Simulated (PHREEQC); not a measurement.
PHREEQC input (ion-association model, wateq4f.dat):

```
SOLUTION 1
  temp 40
  units mol/kgw
  pH 7 charge
  F 0.832
  K 0.002
  Si 1.7e-05
  Cl 0.77
  C(4) 1 CO2(g) 0
END
```

Output:

```
Initial solution 1.

-----------------------------Solution composition------------------------------

	Elements           Molality       Moles

	C(4)              1.986e-02   1.986e-02  Equilibrium with CO2(g)
	Cl                7.700e-01   7.700e-01
	F                 8.320e-01   8.320e-01
	K                 2.000e-03   2.000e-03
	Si                1.700e-05   1.700e-05

----------------------------Description of solution----------------------------

                                       pH  =   0.241      Charge balance
                                       pe  =   4.000
                        Activity of water  =   0.963
                 Ionic strength (mol/kgw)  =   7.719e-01
                       Mass of water (kg)  =   1.000e+00
                 Total alkalinity (eq/kg)  =  -1.600e+00
                       Total CO2 (mol/kg)  =   1.986e-02
                       Temperature (°C)  =  40.00
                  Electrical balance (eq)  =  -1.215e-14
 Percent error, 100*(Cat-|An|)/(Cat+|An|)  =  -0.00
                               Iterations  =  16
                                  Total H  = 1.126124e+02
                                  Total O  = 5.554593e+01

----------------------------Distribution of species----------------------------

                                               Log       Log       Log    mole V
   Species          Molality    Activity  Molality  Activity     Gamma  cm³/mol

   H+              7.698e-01   5.742e-01    -0.114    -0.241    -0.127      0.00
   OH-             8.125e-14   4.804e-14   -13.090   -13.318    -0.228     (0)
   H2O             5.551e+01   9.633e-01     1.744    -0.016     0.000     18.16
C(4)          1.986e-02
   CO2             1.986e-02   2.372e-02    -1.702    -1.625     0.077     (0)
   HCO3-           3.030e-08   2.006e-08    -7.518    -7.698    -0.179     (0)
   CO3-2           1.092e-17   2.097e-18   -16.962   -17.678    -0.717     (0)
Cl            7.700e-01
   Cl-             7.700e-01   4.676e-01    -0.114    -0.330    -0.217     (0)
F             8.320e-01
   HF              3.617e-01   4.321e-01    -0.442    -0.364     0.077     (0)
   H2F2            2.336e-01   2.790e-01    -0.632    -0.554     0.077     (0)
   HF2-            1.166e-03   6.891e-04    -2.933    -3.162    -0.228     (0)
   F-              6.426e-04   3.800e-04    -3.192    -3.420    -0.228     (0)
   SiF6-2          1.700e-05   3.019e-06    -4.770    -5.520    -0.751     (0)
H(0)          3.391e-12
   H2              1.695e-12   2.025e-12   -11.771   -11.694     0.077     (0)
K             2.000e-03
   K+              2.000e-03   1.214e-03    -2.699    -2.916    -0.217     (0)
O(0)          0.000e+00
   O2              0.000e+00   0.000e+00   -64.494   -64.416     0.077     (0)
Si            1.700e-05
   SiF6-2          1.700e-05   3.019e-06    -4.770    -5.520    -0.751     (0)
   H4SiO4          1.636e-14   1.954e-14   -13.786   -13.709     0.077     (0)
   H3SiO4-         1.317e-23   8.066e-24   -22.880   -23.093    -0.213     (0)
   H2SiO4-2        1.216e-35   2.335e-36   -34.915   -35.632    -0.717     (0)

------------------------------Saturation indices-------------------------------

  Phase               SI** log IAP   log K(313 K,   1 atm)

  Chalcedony      -10.29    -13.68   -3.39  SiO2
  CO2(g)            0.00     -1.62   -1.62  CO2
  Cristobalite    -10.28    -13.68   -3.39  SiO2
  H2(g)            -8.48    -11.69   -3.21  H2
  H2O(g)           -1.16     -0.02    1.14  H2O
  O2(g)           -61.43    -64.42   -2.98  O2
  Quartz           -9.91    -13.68   -3.77  SiO2
  Silicagel       -10.81    -13.68   -2.86  SiO2
  SiO2(a)         -11.08    -13.68   -2.59  SiO2

**For a gas, SI = log10(fugacity). Fugacity = pressure * phi / 1 atm.
  For ideal gases, phi = 1.
```

Precipitation was switched off in this run. The ionic strength is past about 0.7 mol/kgw, beyond the range of this activity model, so the values are rough. wateq4f.dat counts part of the HF as a dimer, H2F2, which phreeqc.dat doesn't know; its constant is uncertain. At this temperature some constants are extrapolated from 25 °C, and those without enthalpy data are left unchanged. SiF6-2 is the database's only silicon fluoride. Rows of some solids may be left out of the saturation table. The pe isn't typed and stays at its default of 4, so the indices of metals, sulfur and redox gases mean little. Solids whose constants lack an enthalpy keep their 25 °C log K in the table.
